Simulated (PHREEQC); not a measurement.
0.63 g of hydrous ferric oxide (600 m²/g; 0.2 weak and 0.005 strong sites per Fe, Dzombak-Morel constants, diffuse double layer) in 1 kg of water with 0.3 mol/kgw of an inert sodium salt and 0.34 mmol/kgw CdCl2 and 0.013 mmol/kgw NaH2PO4, at 25 °C; the pH is set by adding NaOH or the inert anion's acid. O2 is buffered at 0.21 atm. No CO2 enters from the air. Nothing may precipitate in this run.

Base run: PHREEQC, ion-association model, wateq4f.dat. Each further column changes one thing. The table gives Cd sorbed (%).

| pH | base | no electrostatic term (-no_edl) | background salt from 0.3 to 0.03 mol/kgw | oxide from 0.63 to 3.1 g/kgw |
|---|---|---|---|---|
| 3 | 0.0 | 0.0 | 0.0 | 0.0 |
| 3.75 | 0.0 | 0.0 | 0.0 | 0.0 |
| 4.12 | 0.0 | 0.0 | 0.0 | 0.1 |
| 4.88 | 0.6 | 0.8 | 0.7 | 3.1 |
| 5.25 | 2.4 | ? | 2.5 | 11.1 |
| 6 | 9.8 | 11.7 | ? | 43.0 |
| 6.75 | 24.9 | 42.8 | 25.7 | 74.8 |
| 7.12 | 47.2 | 72.0 | 48.7 | 90.4 |
| 7.88 | 89.7 | ? | 91.4 | ? |
| 8.25 | 96.9 | 98.3 | 97.8 | 99.9 |
| 9 | 99.8 | 99.5 | 99.9 | 100.0 |

### Question
What belongs in the gaps?

### Answer

- 5.25, no electrostatic term (-no_edl): 3.3
- 6, background salt from 0.3 to 0.03 mol/kgw: 9.9
- 7.88, no electrostatic term (-no_edl): 96.1
- 7.88, oxide from 0.63 to 3.1 g/kgw: 99.4

H3PO4, which wateq4f.dat lacks, is added to it with the constant of phreeqc.dat. The database has no phosphate complexes of Cd. The oxide is taken as insoluble; below pH 4 it would dissolve.
